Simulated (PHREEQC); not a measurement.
PHREEQC input (ion-association model, phreeqc.dat):

```
SOLUTION 1
  temp 20
  units mol/kgw
  pH 7 charge
  Cl 0.0026
  C(4) 0.066
  Na 0.132
  Si 0.00013
END
```

Output (species under 1e-10 mol/kgw left out):

```
Initial solution 1.

-----------------------------Solution composition------------------------------

	Elements           Molality       Moles

	C(4)              6.600e-02   6.600e-02
	Cl                2.600e-03   2.600e-03
	Na                1.320e-01   1.320e-01
	Si                1.300e-04   1.300e-04

----------------------------Description of solution----------------------------

                                       pH  =  11.066      Charge balance
                                       pe  =   4.000
    Specific Conductance (µS/cm,  20°C)  = 8074
                        Density (g/cm³)  =   1.00550
                               Volume (L)  =   1.00161
                        Activity of water  =   0.997
                 Ionic strength (mol/kgw)  =   1.502e-01
                       Mass of water (kg)  =   1.000e+00
                 Total alkalinity (eq/kg)  =   1.294e-01
                       Total CO2 (mol/kg)  =   6.600e-02
                       Temperature (°C)  =  20.00
                  Electrical balance (eq)  =  -3.650e-13
 Percent error, 100*(Cat-|An|)/(Cat+|An|)  =  -0.00
                               Iterations  =   9
                                  Total H  = 1.110177e+02
                                  Total O  = 5.570582e+01

----------------------------Distribution of species----------------------------

                                               Log       Log       Log    mole V
   Species          Molality    Activity  Molality  Activity     Gamma  cm³/mol

   OH-             1.086e-03   7.943e-04    -2.964    -3.100    -0.136     -3.85
   H2O             5.551e+01   9.969e-01     1.744    -0.001     0.000     18.05
C(4)          6.600e-02
   CO3-2           4.025e-02   1.380e-02    -1.395    -1.860    -0.465     -4.34
   NaCO3-          2.194e-02   1.670e-02    -1.659    -1.777    -0.118     -0.54
   HCO3-           3.679e-03   2.815e-03    -2.434    -2.551    -0.116     24.96
   NaHCO3          1.322e-04   1.369e-04    -3.879    -3.864     0.015      1.80
   CO2             5.646e-08   5.844e-08    -7.248    -7.233     0.015     34.19
Cl            2.600e-03
   Cl-             2.600e-03   1.920e-03    -2.585    -2.717    -0.132     18.22
Na            1.320e-01
   Na+             1.099e-01   8.401e-02    -0.959    -1.076    -0.117     -1.27
   NaCO3-          2.194e-02   1.670e-02    -1.659    -1.777    -0.118     -0.54
   NaHCO3          1.322e-04   1.369e-04    -3.879    -3.864     0.015      1.80
Si            1.300e-04
   H3SiO4-         1.224e-04   9.073e-05    -3.912    -4.042    -0.130     28.16
   H4SiO4          6.113e-06   6.328e-06    -5.214    -5.199     0.015     52.53
   H2SiO4-2        1.499e-06   5.136e-07    -5.824    -6.289    -0.465     (0)

------------------------------Saturation indices-------------------------------

  Phase               SI** log IAP   log K(293 K,   1 atm)

  Chalcedony       -1.59     -5.20   -3.61  SiO2
  CO2(g)           -5.83     -7.23   -1.41  CO2
  H2(g)           -30.17    -33.26   -3.09  H2
  H2O(g)           -1.63     -0.00    1.63  H2O
  Halite           -5.36     -3.79    1.57  NaCl
  O2(g)           -24.65    -27.50   -2.85  O2
  Quartz           -1.14     -5.20   -4.06  SiO2
  SiO2(a)          -2.44     -5.20   -2.75  SiO2

**For a gas, SI = log10(fugacity). Fugacity = pressure * phi / 1 atm.
  For ideal gases, phi = 1.
```

No solid was allowed to form. Rows of some solids may be left out of the saturation table. The pe isn't typed and stays at its default of 4, so the indices of metals, sulfur and redox gases mean little.
